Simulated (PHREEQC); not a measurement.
PHREEQC input (ion-association model, wateq4f.dat):

```
SOLUTION 1
  temp 48
  units mol/kgw
  pH 7 charge
  Na 0.0034
  Si 4.2e-06
END
```

Output:

```
Initial solution 1.

-----------------------------Solution composition------------------------------

	Elements           Molality       Moles

	Na                3.400e-03   3.400e-03
	Si                4.200e-06   4.200e-06

----------------------------Description of solution----------------------------

                                       pH  =  10.829      Charge balance
                                       pe  =   4.000
                        Activity of water  =   1.000
                 Ionic strength (mol/kgw)  =   3.400e-03
                       Mass of water (kg)  =   1.000e+00
                 Total alkalinity (eq/kg)  =   3.400e-03
                       Temperature (°C)  =  48.00
                  Electrical balance (eq)  =  -3.318e-12
 Percent error, 100*(Cat-|An|)/(Cat+|An|)  =  -0.00
                               Iterations  =   9
                                  Total H  = 1.110158e+02
                                  Total O  = 5.550963e+01

----------------------------Distribution of species----------------------------

                                               Log       Log       Log    mole V
   Species          Molality    Activity  Molality  Activity     Gamma  cm³/mol

   OH-             3.396e-03   3.176e-03    -2.469    -2.498    -0.029     (0)
   H+              1.577e-11   1.484e-11   -10.802   -10.829    -0.026      0.00
   H2O             5.551e+01   9.999e-01     1.744    -0.000     0.000     18.22
H(0)          2.520e-33
   H2              1.260e-33   1.261e-33   -32.900   -32.899     0.000     (0)
Na            3.400e-03
   Na+             3.400e-03   3.184e-03    -2.469    -2.497    -0.029     (0)
O(0)          4.078e-20
   O2              2.039e-20   2.040e-20   -19.691   -19.690     0.000     (0)
Si            4.200e-06
   H3SiO4-         3.934e-06   3.682e-06    -5.405    -5.434    -0.029     (0)
   H4SiO4          1.852e-07   1.853e-07    -6.732    -6.732     0.000     (0)
   H2SiO4-2        8.078e-08   6.236e-08    -7.093    -7.205    -0.112     (0)

------------------------------Saturation indices-------------------------------

  Phase               SI** log IAP   log K(321 K,   1 atm)

  Chalcedony       -3.43     -6.73   -3.30  SiO2
  Cristobalite     -3.43     -6.73   -3.30  SiO2
  H2(g)           -29.66    -32.90   -3.24  H2
  H2O(g)           -0.96     -0.00    0.96  H2O
  O2(g)           -16.67    -19.69   -3.02  O2
  Quartz           -3.07     -6.73   -3.67  SiO2
  Silicagel        -3.95     -6.73   -2.78  SiO2
  SiO2(a)          -4.20     -6.73   -2.54  SiO2

**For a gas, SI = log10(fugacity). Fugacity = pressure * phi / 1 atm.
  For ideal gases, phi = 1.
```

This is a speciation only: nothing precipitates in the calculation. Constants without temperature data keep their 25 °C values here. Rows of some solids may be left out of the saturation table. The pe isn't typed and stays at its default of 4, so the indices of metals, sulfur and redox gases mean little. Solids whose constants lack an enthalpy keep their 25 °C log K in the table.
